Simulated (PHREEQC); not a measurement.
Part of a PHREEQC output (ion-association model, wateq4f.dat) (species under 1e-09 mol/kgw left out):

```
Initial solution 1.

-----------------------------Solution composition------------------------------

	Elements           Molality       Moles

	As(5)             1.200e-05   1.200e-05
	Cl                2.300e-01   2.300e-01
	Fe(2)             4.300e-03   4.300e-03
	Na                5.200e-04   5.200e-04
	S(6)              4.560e-03   4.560e-03

----------------------------Description of solution----------------------------

                                       pH  =   0.748      Charge balance
                                       pe  =   4.000
                        Activity of water  =   0.992
                 Ionic strength (mol/kgw)  =   2.391e-01
                       Mass of water (kg)  =   1.000e+00
                 Total alkalinity (eq/kg)  =  -2.300e-01
                       Temperature (°C)  =  25.00
                  Electrical balance (eq)  =  -4.770e-18
 Percent error, 100*(Cat-|An|)/(Cat+|An|)  =  -0.00
                               Iterations  =  11
                                  Total H  = 1.112425e+02
                                  Total O  = 5.552450e+01

----------------------------Distribution of species----------------------------

                                               Log       Log       Log    mole V
   Species          Molality    Activity  Molality  Activity     Gamma  cm³/mol

   H+              2.261e-01   1.787e-01    -0.646    -0.748    -0.102      0.00
   H2O             5.551e+01   9.921e-01     1.744    -0.003     0.000     18.07
As(5)         1.200e-05
   H3AsO4          1.154e-05   1.219e-05    -4.938    -4.914     0.024     (0)
   H2AsO4-         4.621e-07   3.418e-07    -6.335    -6.466    -0.131     (0)
Cl            2.300e-01
   Cl-             2.296e-01   1.603e-01    -0.639    -0.795    -0.156     (0)
   FeCl+           3.637e-04   2.645e-04    -3.439    -3.578    -0.138     (0)
Fe(2)         4.300e-03
   Fe+2            3.850e-03   1.195e-03    -2.415    -2.923    -0.508     (0)
   FeCl+           3.637e-04   2.645e-04    -3.439    -3.578    -0.138     (0)
   FeHSO4+         5.411e-05   4.003e-05    -4.267    -4.398    -0.131     (0)
   FeSO4           3.224e-05   3.407e-05    -4.492    -4.468     0.024     (0)
Na            5.200e-04
   Na+             5.196e-04   3.817e-04    -3.284    -3.418    -0.134     (0)
   NaSO4-          4.171e-07   3.066e-07    -6.380    -6.513    -0.134     (0)
S(6)          4.560e-03
   HSO4-           3.887e-03   2.786e-03    -2.410    -2.555    -0.145     (0)
   SO4-2           5.858e-04   1.603e-04    -3.232    -3.795    -0.563     (0)
   FeHSO4+         5.411e-05   4.003e-05    -4.267    -4.398    -0.131     (0)
   FeSO4           3.224e-05   3.407e-05    -4.492    -4.468     0.024     (0)
   NaSO4-          4.171e-07   3.066e-07    -6.380    -6.513    -0.134     (0)

------------------------------Saturation indices-------------------------------

  Phase               SI** log IAP   log K(298 K,   1 atm)

  As2O5(cr)       -18.05     -9.82    8.23  As2O5
  H2(g)            -9.50    -12.65   -3.15  H2
  H2O(g)           -1.51     -0.00    1.51  H2O
  Halite           -5.80     -4.21    1.58  NaCl
  Melanterite      -4.53     -6.74   -2.21  FeSO4:7H2O
  Mirabilite       -9.55    -10.67   -1.11  Na2SO4:10H2O
  O2(g)           -64.20    -67.10   -2.89  O2
  Thenardite      -10.45    -10.63   -0.18  Na2SO4

**For a gas, SI = log10(fugacity). Fugacity = pressure * phi / 1 atm.
  For ideal gases, phi = 1.
```

What share of the S does its main species hold, and what mean charge does dissolved S carry?

HSO4- holds 85 % of the S; over all its species the charge per S is -1.10.

No solid was allowed to form. Complexes and solids missing from the database can't appear. Rows of some solids may be left out of the saturation table. The pe isn't typed and stays at its default of 4, so the indices of metals, sulfur and redox gases mean little.
